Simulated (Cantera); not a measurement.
Cantera run, input and output.

```python
import numpy as np
import cantera as ct

gas = ct.Solution("gri30.yaml")
gas.TPX = 625, 250000, {'C2H4': 1, 'O2': 2.14, 'N2': 8.06, 'CO2': 0.49}
flame = ct.FreeFlame(gas, width=0.021)
flame.set_refine_criteria(ratio=3, slope=0.08, curve=0.16)
flame.transport_model = "unity-Lewis-number"
flame.solve(loglevel=0, auto=True)
z, T = flame.grid, flame.T
thick = (T[-1] - T[0]) / np.gradient(T, z).max()
show = ['C2H4', 'O2', 'CO2', 'NO', 'H2O2', 'CH2CO']
print(f"laminar burning velocity  {flame.velocity[0] * 100:.3f} cm/s")
print(f"burnt temperature         {T[-1]:.1f} K")
print(f"thermal thickness         {thick * 1e3:.4f} mm")
print(f"grid points               {len(z)}")
z0 = z[flame.heat_release_rate.argmax()]
print(f"{'z/mm':>9s}{'T/K':>9s}{'u/(m/s)':>9s}" + "".join(f"{s:>11s}" for s in show))
rows = []
for k in (-3, -2, -1.5, -1, -0.5, -0.25, 0, 0.25, 0.5, 1, 2, 4, 8):
    zz = z0 + k * thick
    rows.append([k * thick, np.interp(zz, z, T), np.interp(zz, z, flame.velocity),
                 *(np.interp(zz, z, flame.X[gas.species_index(s)]) for s in show)])
    print(f"{rows[-1][0] * 1e3:9.3f}{rows[-1][1]:9.1f}{rows[-1][2]:9.3f}" + "".join(f"{x:11.3e}" for x in rows[-1][3:]))
```

Result:

```
laminar burning velocity  149.293 cm/s
burnt temperature         2377.3 K
thermal thickness         0.1156 mm
grid points               143
     z/mm      T/K  u/(m/s)       C2H4         O2        CO2         NO       H2O2      CH2CO
   -0.347    625.2    1.493  8.553e-02  1.830e-01  4.192e-02  5.639e-10  2.085e-07  7.010e-07
   -0.231    626.3    1.496  8.546e-02  1.829e-01  4.193e-02  4.692e-09  1.697e-06  5.747e-06
   -0.173    631.4    1.509  8.514e-02  1.824e-01  4.199e-02  2.376e-08  8.091e-06  2.795e-05
   -0.116    673.3    1.612  8.245e-02  1.777e-01  4.249e-02  2.274e-07  5.516e-05  2.141e-04
   -0.058   1032.7    2.524  5.828e-02  1.372e-01  4.708e-02  4.617e-06  2.351e-04  1.958e-03
   -0.029   1450.4    3.647  2.916e-02  8.858e-02  5.319e-02  1.331e-05  8.915e-05  3.604e-03
    0.000   1820.0    4.701  7.252e-03  4.558e-02  6.021e-02  2.744e-05  2.270e-06  2.228e-03
    0.029   2038.8    5.323  7.487e-04  2.070e-02  6.698e-02  4.856e-05  4.960e-07  5.284e-04
    0.058   2126.7    5.561  3.683e-05  1.008e-02  7.289e-02  7.025e-05  2.547e-07  7.217e-05
    0.116   2176.8    5.681  4.809e-08  4.844e-03  7.990e-02  9.465e-05  1.950e-07  8.986e-07
    0.231   2223.7    5.783  2.567e-12  3.156e-03  8.377e-02  1.087e-04  1.500e-07  7.292e-10
    0.462   2275.1    5.892  9.373e-17  1.957e-03  8.563e-02  1.188e-04  1.055e-07  4.429e-14
    0.924   2320.7    5.988  1.181e-20  9.943e-04  8.707e-02  1.291e-04  6.568e-08  2.478e-15
```

Model: GRI-Mech 3.0 (53 species, 325 reactions), integrated in Cantera. GRI-Mech 3.0 was tuned for natural gas; its chemistry of ethylene as a main component is partial and can be far from experiment. Unity Lewis numbers drop preferential diffusion, which matters most where H2 and H carry the flame. Burning velocities carry a grid error of a few per cent, more on coarse grids.
